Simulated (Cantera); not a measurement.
Input (Python, Cantera):

```python
import numpy as np
import cantera as ct

gas = ct.Solution("gri30.yaml")
gas.TPX = 700, 100000, {'CH4': 1, 'H2': 0.34, 'O2': 2.62, 'N2': 9.84}
flame = ct.FreeFlame(gas, width=0.04)
flame.set_refine_criteria(ratio=3, slope=0.08, curve=0.16)
flame.transport_model = "mixture-averaged"
flame.solve(loglevel=0, auto=True)
z, T = flame.grid, flame.T
thick = (T[-1] - T[0]) / np.gradient(T, z).max()
show = ['CH4', 'H2', 'O2', 'HO2', 'CH2O', 'H2O2']
print(f"laminar burning velocity  {flame.velocity[0] * 100:.3f} cm/s")
print(f"burnt temperature         {T[-1]:.1f} K")
print(f"thermal thickness         {thick * 1e3:.4f} mm")
print(f"grid points               {len(z)}")
z0 = z[flame.heat_release_rate.argmax()]
print(f"{'z/mm':>9s}{'T/K':>9s}{'u/(m/s)':>9s}" + "".join(f"{s:>11s}" for s in show))
rows = []
for k in (-3, -2, -1.5, -1, -0.5, -0.25, 0, 0.25, 0.5, 1, 2, 4, 8):
    zz = z0 + k * thick
    rows.append([k * thick, np.interp(zz, z, T), np.interp(zz, z, flame.velocity),
                 *(np.interp(zz, z, flame.X[gas.species_index(s)]) for s in show)])
    print(f"{rows[-1][0] * 1e3:9.3f}{rows[-1][1]:9.1f}{rows[-1][2]:9.3f}" + "".join(f"{x:11.3e}" for x in rows[-1][3:]))
```

It prints:

```
laminar burning velocity  192.419 cm/s
burnt temperature         2309.7 K
thermal thickness         0.3019 mm
grid points               151
     z/mm      T/K  u/(m/s)        CH4         H2         O2        HO2       CH2O       H2O2
   -0.906    700.1    1.924  7.246e-02  2.462e-02  1.899e-01  1.342e-07  5.441e-08  5.370e-09
   -0.604    700.9    1.927  7.241e-02  2.457e-02  1.898e-01  2.032e-06  1.140e-06  8.410e-08
   -0.453    704.9    1.938  7.216e-02  2.450e-02  1.896e-01  1.177e-05  8.646e-06  5.100e-07
   -0.302    735.0    2.022  7.039e-02  2.437e-02  1.877e-01  6.546e-05  7.874e-05  3.287e-06
   -0.151    996.0    2.759  5.499e-02  2.418e-02  1.679e-01  1.474e-04  5.985e-04  1.128e-05
   -0.075   1345.5    3.757  3.242e-02  2.368e-02  1.346e-01  2.058e-04  9.967e-04  8.718e-06
    0.000   1705.9    4.800  8.788e-03  2.039e-02  9.079e-02  1.541e-04  7.471e-04  1.423e-06
    0.075   1865.3    5.258  8.435e-04  1.426e-02  6.291e-02  3.373e-05  1.452e-04  5.111e-07
    0.151   1914.0    5.382  4.507e-05  1.098e-02  5.234e-02  1.373e-05  9.652e-06  4.102e-07
    0.302   1970.6    5.511  1.962e-07  9.831e-03  4.627e-02  1.025e-05  4.712e-08  3.480e-07
    0.604   2045.7    5.687  1.549e-11  8.936e-03  4.269e-02  7.753e-06  5.446e-11  2.679e-07
    1.208   2130.5    5.891  5.823e-17  7.034e-03  4.007e-02  5.403e-06  3.094e-11  1.983e-07
    2.416   2210.9    6.080  7.402e-18  4.840e-03  3.769e-02  3.716e-06  1.656e-11  1.517e-07
```

Cantera simulation using GRI-Mech 3.0 (53 species, 325 reactions); the numbers are that mechanism's predictions, not measurements. Burning velocities carry a grid error of a few per cent, more on coarse grids.
